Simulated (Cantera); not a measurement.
An adiabatic, constant-pressure homogeneous reactor starts with CH3OH : O2 : N2 = 1 : 1.36 : 5.13 (molar parts), equivalence ratio 1.1, at 1598 K and 3.80 bar. Integrator tolerance rtol = 1e-08.

Model: GRI-Mech 3.0 (53 species, 325 reactions), integrated in Cantera. GRI-Mech 3.0 was tuned for natural gas; its chemistry of methanol as a main component is partial and can be far from experiment.

```tsv
quantity	before	after
time of steepest temperature rise	29.0 µs	68.5 µs
temperature at 2.00 s	2854 K	2815 K
equilibrium temperature	2854 K	2815 K
x(CH3OH) at 2.00 s	<1e-12 (gas-phase equilibrium <1e-12)	<1e-12 (gas-phase equilibrium <1e-12)
x(O2) at 2.00 s	0.0133 (gas-phase equilibrium 0.0133)	0.0119 (gas-phase equilibrium 0.0119)
x(CH2O) at 2.00 s	1.99e-9 (gas-phase equilibrium 1.99e-9)	1.75e-9 (gas-phase equilibrium 1.75e-9)
x(H2O2) at 2.00 s	6.17e-7 (gas-phase equilibrium 6.17e-7)	5.60e-7 (gas-phase equilibrium 5.60e-7)
x(NO) at 2.00 s	0.00876 (gas-phase equilibrium 0.00876)	0.00789 (gas-phase equilibrium 0.00789)
x(CH2CO) at 2.00 s	<1e-12 (gas-phase equilibrium <1e-12)	<1e-12 (gas-phase equilibrium <1e-12)
x(C2H2) at 2.00 s	<1e-12 (gas-phase equilibrium <1e-12)	<1e-12 (gas-phase equilibrium <1e-12)
```

**Question.** Which change was made?
A. initial temperature 1598 to 1498 K
B. pressure from 3.80 bar to 1.00 bar
C. O2 1.36 to 1.9 parts
D. constant volume in place of constant pressure

**Answer.** A, initial temperature 1598 to 1498 K
